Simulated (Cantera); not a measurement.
A Cantera script and what it prints.

```python
import numpy as np
import cantera as ct

gas_names = """
    C CF CF2 CF3 CF4 CH CHF3 CH2 CH2F2 CH3 CH3F CH4 C2 C2F2 C2F4 C2H C2HF C2H2,acetylene C2H2,vinylidene
    C2H3,vinyl C2H4 C2H5 C2H6 C3 C3H3,propargyl C3H4,allene C3H4,propyne C3H4,cyclo- C3H5,allyl
    C3H6,propylene C3H6,cyclo- C3H7,n-propyl C3H7,i-propyl C3H8 C4 C4H2 C4H4,1,3-cyclo- C4H6,butadiene
    C4H6,2-butyne C4H6,cyclo- C4H8,1-butene C4H8,cis2-buten C4H8,tr2-butene C4H8,isobutene C4H8,cyclo-
    C4H9,n-butyl C4H9,i-butyl C4H9,s-butyl C4H9,t-butyl C4H10,isobutane C4H10,n-butane C5 C5H6,1,3cyclo-
    C5H8,cyclo- C5H10,1-pentene C5H10,cyclo- C5H11,pentyl C5H11,t-pentyl C5H12,n-pentane C5H12,i-pentane
    CH3C(CH3)2CH3 C6H2 C6H5,phenyl C6H6 C6H10,cyclo- C6H12,1-hexene C6H12,cyclo- C6H13,n-hexyl
    C7H7,benzyl C7H8 C7H14,1-heptene C7H15,n-heptyl C7H16,n-heptane C8H8,styrene C8H10,ethylbenz
    C8H16,1-octene C8H17,n-octyl C8H18,isooctane C8H18,n-octane C9H19,n-nonyl C10H8,naphthale
    C10H21,n-decyl C12H9,o-bipheny C12H10,bipheny F F2 H HF H2 H2F2 H3F3 H4F4 H5F5 H6F6 H7F7
""".split()
cond_names = """
    C(gr) C6H6(L) C7H8(L) C8H18(L),n-octa
""".split()


def load(file, names, dense=False):
    # The tables refer to 1 bar. Condensed volumes are neglected.
    table = {s.name: s for s in ct.Species.list_from_file(file)}
    out = []
    for n in names:
        d = dict(table[n].input_data)
        d["thermo"] = dict(d["thermo"], **{"reference-pressure": 1e5})
        if dense:
            d["equation-of-state"] = {"model": "constant-volume", "density": "1e6 g/cm^3"}
        out.append(ct.Species.from_dict(d))
    return out


gas = ct.Solution(thermo="ideal-gas", species=load("nasa_gas.yaml", gas_names))
cond = {s.name: ct.Solution(thermo="fixed-stoichiometry", species=[s], name=s.name)
        for s in load("nasa_condensed.yaml", cond_names, dense=True)}
atoms = {
    'CHF3': {'C': 1, 'H': 1, 'F': 3},
    'H2': {'H': 2},
}
top_T = {'C(gr)': 4500}  # K; cautious upper limits of use, not melting points


def equilibrate(T, P, feed):
    n = {}
    for name, mol in feed.items():
        for a, k in atoms[name].items():
            n[a] = n.get(a, 0.0) + k * mol
    gas.TPX = T, P, n
    mass = sum(n.values()) * gas.mean_molecular_weight
    gas.equilibrate("TP")
    valid = [c for c in cond.values() if c.min_temp <= T <= top_T.get(c.name, c.max_temp)]
    mix = ct.Mixture([(gas, mass / gas.mean_molecular_weight)] + [(c, 0.0) for c in valid])
    mix.T, mix.P = T, P
    mix.equilibrate("TP", solver="vcs", rtol=1e-11, max_steps=5000)
    return mix


results = []
feed = {'CHF3': 1, 'H2': 1.2}  # mol
T = 1873.15  # K
P = 1000  # Pa
mix = equilibrate(T, P, feed)
results.append((T, P, feed, dict(zip(mix.species_names, mix.species_moles))))
x = sorted(zip(gas.X, gas.species_names), reverse=True)
print(f"T = {T:g} K  P = {P:g} Pa  gas = {mix.phase_moles(0):.4g} mol")
print("   x: " + "  ".join(f"{s} {v:.3e}" for v, s in x if v > 1e-06))
print("   condensed (mol): " + ("  ".join(f"{mix.phase(i).name} {mix.phase_moles(i):.4g}"
      for i in range(1, mix.n_phases) if mix.phase_moles(i) > 1e-12) or "none"))
```

Output:

```
T = 1873.15 K  P = 1000 Pa  gas = 3.203 mol
   x: HF 9.367e-01  H2 6.163e-02  H 1.604e-03  C2H2,acetylene 1.925e-05  F 5.783e-06
   condensed (mol): C(gr) 0.9999
```

Cantera equilibrium calculation (NASA polynomials, part measured and part estimated; ideal gas, pure solids and liquids).
